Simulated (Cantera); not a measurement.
**Reactions in the system C-H-O**

Source: NASA polynomial tables (part measured, part estimated), evaluated in Cantera. Values are per mole of reaction as written; species without (g) are pure solids or liquids, kept so even where they would boil at 1 bar.

C3H8(g) + 2 H2O2(g) ⇌ O(g) + 3 CH3OH(g)

```tsv
T (K)	ΔH° (kJ)	ΔS° (J/K)	ΔG° (kJ)	log10 K
300	23.6	141.1	-18.7	3.25
423	22.6	138.2	-35.9	4.43
498	21.7	136.3	-46.2	4.84
573	20.7	134.4	-56.3	5.13
648	19.8	132.9	-66.3	5.35
723	18.8	131.5	-76.3	5.51
798	18.0	130.4	-86.1	5.63
873	17.1	129.4	-95.8	5.73
948	16.3	128.5	-105.5	5.81
1023	15.6	127.7	-115.1	5.88
1098	14.8	127.0	-124.6	5.93
```
